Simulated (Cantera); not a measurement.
Source: NASA polynomial tables (part measured, part estimated), evaluated in Cantera. Values are per mole of reaction as written; species without (g) are pure solids or liquids, kept so even where they would boil at 1 bar. VN, VO: taken at fixed stoichiometry.

Problem. Between 923 and 1073 K, where is each reaction favourable under standard conditions?
- NO(g) + V2O3 = NO2(g) + 2 VO
- 6 NO(g) + 2 V = V2O3 + 3 N2O(g)
- 2 NO2(g) + 2 VN = V2O4 + 4 N(g)

Solution. 
- NO(g) + V2O3 = NO2(g) + 2 VO: ΔG° is 292 kJ at 923 K and 292 kJ at 1073 K; it stays positive (K < 1). ΔH° is 296 kJ and ΔS° 4 J/K at 1073 K.
- 6 NO(g) + 2 V = V2O3 + 3 N2O(g): ΔG° is -1008 kJ at 923 K and -927 kJ at 1073 K; it stays negative (K > 1). ΔH° is -1499 kJ and ΔS° -533 J/K at 1073 K.
- 2 NO2(g) + 2 VN = V2O4 + 4 N(g): ΔG° is 645 kJ at 923 K and 609 kJ at 1073 K; it stays positive (K < 1). ΔH° is 869 kJ and ΔS° 243 J/K at 1073 K.
